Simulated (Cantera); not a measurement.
An isothermal, constant-pressure homogeneous reactor starts with C2H4 : O2 : N2 = 0.029 : 0.021 : 1 (molar parts), at 1400 K and 100000 Pa. Integrator tolerance rtol = 1e-08.

Model: GRI-Mech 3.0 (53 species, 325 reactions), integrated in Cantera. GRI-Mech 3.0 was tuned for natural gas; its chemistry of ethylene as a main component is partial and can be far from experiment. GRI-Mech 3.0 stops at C3 and has no aromatics, soot or wall deposition, so with more carbon than oxygen in the feed, carbon stays in small species such as C2H2 where larger ones or solid carbon would form. The temperature is held fixed by assumption; the heat of reaction is taken as removed at once.

Problem. What does this change do: N2 1 to 1.6 parts?

Solution. 
```tsv
quantity	before	after
x(C2H4) at 1.00 s	0.000240 (gas-phase equilibrium 2.95e-5)	0.000105 (gas-phase equilibrium 8.87e-6)
x(O2) at 1.00 s	6.56e-7 (gas-phase equilibrium <1e-12)	1.33e-6 (gas-phase equilibrium <1e-12)
x(CO2) at 1.00 s	0.00182 (gas-phase equilibrium 2.91e-8)	0.00122 (gas-phase equilibrium 1.45e-8)
x(H2) at 1.00 s	0.0244 (gas-phase equilibrium 0.0444)	0.0159 (gas-phase equilibrium 0.0290)
x(O) at 1.00 s	1.00e-12 (gas-phase equilibrium <1e-12)	2.41e-12 (gas-phase equilibrium <1e-12)
```

Problem. What does this change do: temperature 1400 to 900 K?

Solution. 
```csv
quantity,before,after
x(C2H4) at 1.00 s,0.000240 (gas-phase equilibrium 2.95e-5),0.0276 (gas-phase equilibrium 1.44e-6)
x(O2) at 1.00 s,6.56e-7 (gas-phase equilibrium <1e-12),0.0200 (gas-phase equilibrium <1e-12)
x(CO2) at 1.00 s,0.00182 (gas-phase equilibrium 2.91e-8),<1e-12 (gas-phase equilibrium 9.57e-5)
x(H2) at 1.00 s,0.0244 (gas-phase equilibrium 0.0444),2.75e-9 (gas-phase equilibrium 0.0237)
x(O) at 1.00 s,1.00e-12 (gas-phase equilibrium <1e-12),<1e-12 (gas-phase equilibrium <1e-12)
```
Below about 1000 K GRI-Mech 3.0 lacks low-temperature oxidation paths.
